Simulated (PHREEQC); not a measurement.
FeCl3 is added in steps, without added water, to 1 kg of water holding 0.0017 mol/kgw CuSO4 and 0.016 mol/kgw NaCl, at 25 °C. O2 is buffered at 0.21 atm. The system is closed to CO2. The run lets Goethite, Cu(OH)2, Brochantite, Antlerite, Atacamite, Jarosite-Na, Halite, Mirabilite, Chalcanthite precipitate or redissolve, and no other solid.

Base run: PHREEQC, ion-association model, wateq4f.dat. Each further column changes one thing. The table gives pH.

```csv
FeCl3 added (mol),base,0.023 mol/kgw CdSO4 added,CuSO4 replaced by KHSO4 at the same molality,diluted 100-fold with water,no solid may form
0,5.11,5.12,2.86,6.03,5.25
0.0016,2.40,2.59,2.27,2.35,3.03
0.0028,2.16,2.34,2.08,2.11,2.85
0.0044,1.96,2.14,1.91,1.92,2.69
0.006,1.83,2.00,1.79,1.79,2.59
0.0072,1.75,1.91,1.71,1.72,2.52
0.0088,1.66,1.82,1.63,1.63,2.46
0.01,1.61,1.76,1.58,1.58,2.42
0.0116,1.54,1.69,1.52,1.52,2.37
0.0132,1.49,1.63,1.47,1.47,2.33
0.0144,1.45,1.58,1.43,1.43,2.30
0.016,1.41,1.53,1.39,1.39,2.27
```

 In at least one series the solution becomes supersaturated in solids that the run did not let form, among them Goethite, Brochantite, Antlerite, Atacamite, Jarosite-Na. Solids allowed in the column '0.023 mol/kgw CdSO4 added': Goethite, Cu(OH)2, Brochantite, Antlerite, Atacamite, Cd(OH)2, CdOHCl, Jarosite-Na, Halite, Mirabilite, Chalcanthite. Solids allowed in the column 'CuSO4 replaced by KHSO4 at the same molality': Goethite, Jarosite-K, Jarosite-Na, Halite, Mirabilite.
